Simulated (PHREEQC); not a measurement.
PHREEQC input (ion-association model, phreeqc.dat):

```
SOLUTION 1
  temp 28
  units mmol/kgw
  pH 7 charge
  S(6) 2
  Mn(2) 2
  Cl 1.09
  Ca 0.13
  Na 0.83
END
```

Output (species under 1e-10 mol/kgw left out):

```
Initial solution 1.

-----------------------------Solution composition------------------------------

	Elements           Molality       Moles

	Ca                1.300e-04   1.300e-04
	Cl                1.090e-03   1.090e-03
	Mn(2)             2.000e-03   2.000e-03
	Na                8.300e-04   8.300e-04
	S(6)              2.000e-03   2.000e-03

----------------------------Description of solution----------------------------

                                       pH  =   6.665      Charge balance
                                       pe  =   4.000
    Specific Conductance (µS/cm,  28°C)  = 563
                        Density (g/cm³)  =   0.99658
                               Volume (L)  =   1.00380
                        Activity of water  =   1.000
                 Ionic strength (mol/kgw)  =   8.062e-03
                       Mass of water (kg)  =   1.000e+00
                 Total alkalinity (eq/kg)  =  -3.517e-19
                       Temperature (°C)  =  28.00
                  Electrical balance (eq)  =  -4.315e-16
 Percent error, 100*(Cat-|An|)/(Cat+|An|)  =  -0.00
                               Iterations  =   4
                                  Total H  = 1.110124e+02
                                  Total O  = 5.551422e+01

----------------------------Distribution of species----------------------------

                                               Log       Log       Log    mole V
   Species          Molality    Activity  Molality  Activity     Gamma  cm³/mol

   H+              2.353e-07   2.164e-07    -6.628    -6.665    -0.036      0.00
   OH-             6.450e-08   5.859e-08    -7.190    -7.232    -0.042     -3.94
   H2O             5.551e+01   9.999e-01     1.744    -0.000     0.000     18.08
Ca            1.300e-04
   Ca+2            1.132e-04   7.846e-05    -3.946    -4.105    -0.159    -17.93
   CaSO4           1.682e-05   1.686e-05    -4.774    -4.773     0.001      7.61
Cl            1.090e-03
   Cl-             1.085e-03   9.860e-04    -2.965    -3.006    -0.041     18.21
   MnCl+           5.307e-06   4.839e-06    -5.275    -5.315    -0.040     -2.36
   MnCl2           2.079e-09   2.083e-09    -8.682    -8.681     0.001     82.36
Mn(2)         2.000e-03
   Mn+2            1.727e-03   1.205e-03    -2.763    -2.919    -0.156    -19.94
   MnSO4           2.674e-04   2.679e-04    -3.573    -3.572     0.001     21.27
   MnCl+           5.307e-06   4.839e-06    -5.275    -5.315    -0.040     -2.36
   MnOH+           1.999e-07   1.823e-07    -6.699    -6.739    -0.040     (0)
   MnCl2           2.079e-09   2.083e-09    -8.682    -8.681     0.001     82.36
Na            8.300e-04
   Na+             8.250e-04   7.517e-04    -3.084    -3.124    -0.040     -1.24
   NaSO4-          4.970e-06   4.536e-06    -5.304    -5.343    -0.040     14.14
S(6)          2.000e-03
   SO4-2           1.711e-03   1.181e-03    -2.767    -2.928    -0.161     15.09
   MnSO4           2.674e-04   2.679e-04    -3.573    -3.572     0.001     21.27
   CaSO4           1.682e-05   1.686e-05    -4.774    -4.773     0.001      7.61
   NaSO4-          4.970e-06   4.536e-06    -5.304    -5.343    -0.040     14.14
   HSO4-           2.919e-08   2.656e-08    -7.535    -7.576    -0.041     40.52

------------------------------Saturation indices-------------------------------

  Phase               SI** log IAP   log K(301 K,   1 atm)

  Gypsum           -2.45     -7.03   -4.58  CaSO4:2H2O
  H2(g)           -21.38    -24.49   -3.11  H2
  H2O(g)           -1.43     -0.00    1.43  H2O
  Halite           -7.70     -6.13    1.57  NaCl
  Hausmannite      -7.73     52.56   60.30  Mn3O4
  Manganite        -4.26     21.08   25.34  MnOOH
  O2(g)           -39.52    -42.44   -2.91  O2
  Pyrochroite      -4.79     10.41   15.20  Mn(OH)2
  Pyrolusite       -9.16     31.74   40.90  MnO2:H2O

**For a gas, SI = log10(fugacity). Fugacity = pressure * phi / 1 atm.
  For ideal gases, phi = 1.
```

This is a speciation only: nothing precipitates in the calculation. Rows of some solids may be left out of the saturation table. The pe isn't typed and stays at its default of 4, so the indices of metals, sulfur and redox gases mean little.
